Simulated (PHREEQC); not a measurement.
PHREEQC input (ion-association model, phreeqc.dat):

```
SOLUTION 1
  temp 25
  units mmol/kgw
  pH 7 charge
  S(6) 2.3
  K 2.3
  Al 0.97
  Na 0.97
  Cl 1.6
  Ca 0.8
END
```

Output (species under 1e-12 mol/kgw left out):

```
Initial solution 1.

-----------------------------Solution composition------------------------------

	Elements           Molality       Moles

	Al                9.700e-04   9.700e-04
	Ca                8.000e-04   8.000e-04
	Cl                1.600e-03   1.600e-03
	K                 2.300e-03   2.300e-03
	Na                9.700e-04   9.700e-04
	S(6)              2.300e-03   2.300e-03

----------------------------Description of solution----------------------------

                                       pH  =   5.735      Charge balance
                                       pe  =   4.000
    Specific Conductance (µS/cm,  25°C)  = 682
                        Density (g/cm³)  =   0.99746
                               Volume (L)  =   1.00303
                        Activity of water  =   1.000
                 Ionic strength (mol/kgw)  =   8.798e-03
                       Mass of water (kg)  =   1.000e+00
                 Total alkalinity (eq/kg)  =   1.580e-03
                       Temperature (°C)  =  25.00
                  Electrical balance (eq)  =   2.447e-13
 Percent error, 100*(Cat-|An|)/(Cat+|An|)  =   0.00
                               Iterations  =   7
                                  Total H  = 1.110140e+02
                                  Total O  = 5.551700e+01

----------------------------Distribution of species----------------------------

                                               Log       Log       Log    mole V
   Species          Molality    Activity  Molality  Activity     Gamma  cm³/mol

   H+              2.005e-06   1.839e-06    -5.698    -5.735    -0.037      0.00
   OH-             6.078e-09   5.503e-09    -8.216    -8.259    -0.043     -4.04
   H2O             5.551e+01   9.999e-01     1.744    -0.000     0.000     18.07
Al            9.700e-04
   Al(OH)2+        5.535e-04   5.036e-04    -3.257    -3.298    -0.041     (0)
   AlOH+2          1.724e-04   1.182e-04    -3.763    -3.927    -0.164    -27.57
   AlSO4+          1.061e-04   9.629e-05    -3.974    -4.016    -0.042     (0)
   Al+3            4.756e-05   2.189e-05    -4.323    -4.660    -0.337    -41.91
   Al(OH)4-        4.553e-05   4.133e-05    -4.342    -4.384    -0.042     (0)
   Al(OH)3         4.026e-05   4.034e-05    -4.395    -4.394     0.001     (0)
   Al(SO4)2-       4.667e-06   4.236e-06    -5.331    -5.373    -0.042     (0)
   AlHSO4+2        2.320e-11   1.570e-11   -10.634   -10.804    -0.170     (0)
Ca            8.000e-04
   Ca+2            6.843e-04   4.687e-04    -3.165    -3.329    -0.164    -17.95
   CaSO4           1.157e-04   1.160e-04    -3.937    -3.936     0.001      7.50
   CaHSO4+         1.546e-09   1.402e-09    -8.811    -8.853    -0.042     (0)
   CaOH+           4.662e-11   4.229e-11   -10.331   -10.374    -0.042     (0)
Cl            1.600e-03
   Cl-             1.600e-03   1.450e-03    -2.796    -2.839    -0.043     18.13
K             2.300e-03
   K+              2.278e-03   2.063e-03    -2.642    -2.686    -0.043      9.06
   KSO4-           2.216e-05   2.017e-05    -4.654    -4.695    -0.041     34.16
Na            9.700e-04
   Na+             9.633e-04   8.750e-04    -3.016    -3.058    -0.042     -1.39
   NaSO4-          6.705e-06   6.101e-06    -5.174    -5.215    -0.041     14.27
S(6)          2.300e-03
   SO4-2           2.040e-03   1.391e-03    -2.690    -2.857    -0.166     14.75
   CaSO4           1.157e-04   1.160e-04    -3.937    -3.936     0.001      7.50
   AlSO4+          1.061e-04   9.629e-05    -3.974    -4.016    -0.042     (0)
   KSO4-           2.216e-05   2.017e-05    -4.654    -4.695    -0.041     34.16
   NaSO4-          6.705e-06   6.101e-06    -5.174    -5.215    -0.041     14.27
   Al(SO4)2-       4.667e-06   4.236e-06    -5.331    -5.373    -0.042     (0)
   HSO4-           2.743e-07   2.488e-07    -6.562    -6.604    -0.042     40.33
   CaHSO4+         1.546e-09   1.402e-09    -8.811    -8.853    -0.042     (0)
   AlHSO4+2        2.320e-11   1.570e-11   -10.634   -10.804    -0.170     (0)

------------------------------Saturation indices-------------------------------

  Phase               SI** log IAP   log K(298 K,   1 atm)

  Al(OH)3(a)        1.75     12.55   10.80  Al(OH)3
  Alunite          13.43     12.03   -1.40  KAl3(SO4)2(OH)6
  Gibbsite          4.44     12.55    8.11  Al(OH)3
  Gypsum           -1.60     -6.19   -4.58  CaSO4:2H2O
  H2(g)           -19.52    -22.62   -3.10  H2
  H2O(g)           -1.50     -0.00    1.50  H2O
  Halite           -7.47     -5.90    1.57  NaCl
  O2(g)           -44.25    -47.14   -2.89  O2
  Sylvite          -6.42     -5.52    0.90  KCl

**For a gas, SI = log10(fugacity). Fugacity = pressure * phi / 1 atm.
  For ideal gases, phi = 1.
```

This is a speciation only: nothing precipitates in the calculation. Examples of supersaturated solids here: Al(OH)3(a), Gibbsite (slow to form). Others may be too. Rows of some solids may be left out of the saturation table. The pe isn't typed and stays at its default of 4, so the indices of metals, sulfur and redox gases mean little. The printed conductance leaves out ions that have no diffusion coefficient in the database.
